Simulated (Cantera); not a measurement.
An isothermal, constant-pressure homogeneous reactor starts with CH₄ : H₂ : O₂ : H₂O = 0.015 : 1 : 0.017 : 0.062 (molar parts), at 2400 K and 1330 Pa.

Detailed kinetics in Cantera: GRI-Mech 3.0 (53 species, 325 reactions). Radical loss at walls, strong at low pressure, is not modelled.

x: mole fraction; the columns are a selection and need not sum to one.

```csv
t (s),x CH₄,x H₂,x O₂,x HCO,x CH₂O,x CH₃,x H₂O₂
0.000700,0.00728,0.875,0.00138,3.08e-6,[?],0.00402,2.58e-8
0.00144,0.00455,0.875,4.58e-6,1.88e-6,[?],0.00269,1.03e-10
0.00295,0.00247,0.878,3.95e-7,1.05e-6,[?],0.00146,2.81e-11
0.00605,0.00118,0.879,3.99e-7,5.52e-7,[?],0.000724,2.74e-11
0.0124,0.000588,0.880,4.11e-7,3.07e-7,[?],0.000378,2.68e-11
0.0255,0.000254,0.880,4.36e-7,1.54e-7,[?],0.000176,2.64e-11
0.0522,2.96e-5,0.878,5.17e-7,2.71e-8,[?],2.29e-5,2.83e-11
0.107,2.76e-8,0.871,7.63e-7,5.02e-9,3.06e-10,2.59e-8,3.54e-11
0.220,1.33e-12,0.857,1.38e-6,4.58e-9,1.60e-10,1.69e-12,4.92e-11
0.451,<1e-12,0.835,2.79e-6,4.06e-9,9.97e-11,<1e-12,7.19e-11
0.926,<1e-12,0.810,5.07e-6,3.63e-9,6.56e-11,<1e-12,9.74e-11
1.90,<1e-12,0.797,6.59e-6,3.44e-9,5.44e-11,<1e-12,1.11e-10
3.90,<1e-12,0.795,6.80e-6,3.42e-9,5.32e-11,<1e-12,1.13e-10
8.00,<1e-12,0.795,6.81e-6,3.42e-9,5.32e-11,<1e-12,1.13e-10
```

Q: Some entries are withheld; supply them.

A: 
- 0.000700, x CH₂O: 9.56e-6
- 0.00144, x CH₂O: 5.87e-6
- 0.00295, x CH₂O: 3.26e-6
- 0.00605, x CH₂O: 1.66e-6
- 0.0124, x CH₂O: 8.76e-7
- 0.0255, x CH₂O: 4.07e-7
- 0.0522, x CH₂O: 5.52e-8
